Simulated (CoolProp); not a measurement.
A single-stage vapour-compression cycle with R1123: evaporating at 220.15 K (dew point), condensing at 288.15 K (bubble point), superheat 2 K, subcooling 0 K, compressor efficiency 0.65, no pressure losses. Each further row changes one setting.

Computed with CoolProp (reference Helmholtz-energy equation of state, Akasaka 2020).

```
case                              cooling COP  pressure ratio  discharge temperature (K)  refrigerating effect (kJ/kg)  volumetric capacity (kJ/m³)
--------------------------------  -----------  --------------  -------------------------  ----------------------------  ---------------------------
as stated                                   ?            10.8                      345.2                           125                          887
evaporating temperature 225.15 K         1.59               ?                      339.1                             ?                         1130
condensing temperature 283.15 K          1.59            9.45                      337.8                           133                          943
subcooling 5 K                           1.49            10.8                      345.2                           133                          943
superheat 12 K                              ?            10.8                          ?                           133                          893
compressor efficiency 0.55                  ?            10.8                      361.0                           125                          887
```

Question: Complete the blanks.

Answer: 
- as stated, cooling COP: 1.40
- evaporating temperature 225.15 K, pressure ratio: 8.59
- evaporating temperature 225.15 K, refrigerating effect (kJ/kg): 128
- superheat 12 K, cooling COP: 1.41
- superheat 12 K, discharge temperature (K): 357.0
- compressor efficiency 0.55, cooling COP: 1.19
